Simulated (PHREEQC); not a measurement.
PHREEQC input (ion-association model, phreeqc.dat):

```
SOLUTION 1
  temp 25
  units mol/kgw
  pH 7 charge
  F 0.12
  Na 0.06
END
```

Output:

```
Initial solution 1.

-----------------------------Solution composition------------------------------

	Elements           Molality       Moles

	F                 1.200e-01   1.200e-01
	Na                6.000e-02   6.000e-02

----------------------------Description of solution----------------------------

                                       pH  =   3.080      Charge balance
                                       pe  =   4.000
    Specific Conductance (µS/cm,  25°C)  = 5208
                        Density (g/cm³)  =   1.00004
                               Volume (L)  =   1.00368
                        Activity of water  =   0.997
                 Ionic strength (mol/kgw)  =   5.989e-02
                       Mass of water (kg)  =   1.000e+00
                 Total alkalinity (eq/kg)  =  -6.000e-02
                       Temperature (°C)  =  25.00
                  Electrical balance (eq)  =  -2.584e-10
 Percent error, 100*(Cat-|An|)/(Cat+|An|)  =  -0.00
                               Iterations  =   7
                                  Total H  = 1.110724e+02
                                  Total O  = 5.550622e+01

----------------------------Distribution of species----------------------------

                                               Log       Log       Log    mole V
   Species          Molality    Activity  Molality  Activity     Gamma  cm³/mol

   H+              9.823e-04   8.314e-04    -3.008    -3.080    -0.072      0.00
   OH-             1.519e-11   1.214e-11   -10.818   -10.916    -0.097     -3.84
   H2O             5.551e+01   9.971e-01     1.744    -0.001     0.000     18.07
F             1.200e-01
   F-              5.034e-02   4.022e-02    -1.298    -1.396    -0.097     -1.11
   HF              4.947e-02   5.016e-02    -1.306    -1.300     0.006     12.50
   HF2-            9.548e-03   7.741e-03    -2.020    -2.111    -0.091     22.26
   NaF             1.095e-03   1.111e-03    -2.960    -2.954     0.006      7.26
H(0)          9.653e-18
   H2              4.827e-18   4.894e-18   -17.316   -17.310     0.006     28.61
Na            6.000e-02
   Na+             5.890e-02   4.798e-02    -1.230    -1.319    -0.089     -1.18
   NaF             1.095e-03   1.111e-03    -2.960    -2.954     0.006      7.26
   NaOH            5.745e-23   5.824e-23   -22.241   -22.235     0.006     (0)
O(0)          0.000e+00
   O2              0.000e+00   0.000e+00   -57.768   -57.762     0.006     30.40

------------------------------Saturation indices-------------------------------

  Phase               SI** log IAP   log K(298 K,   1 atm)

  H2(g)           -14.21    -17.31   -3.10  H2
  H2O(g)           -1.50     -0.00    1.50  H2O
  O2(g)           -54.87    -57.76   -2.89  O2

**For a gas, SI = log10(fugacity). Fugacity = pressure * phi / 1 atm.
  For ideal gases, phi = 1.
```

Precipitation was switched off in this run. Rows of some solids may be left out of the saturation table. The pe isn't typed and stays at its default of 4, so the indices of metals, sulfur and redox gases mean little. The printed conductance leaves out ions that have no diffusion coefficient in the database.
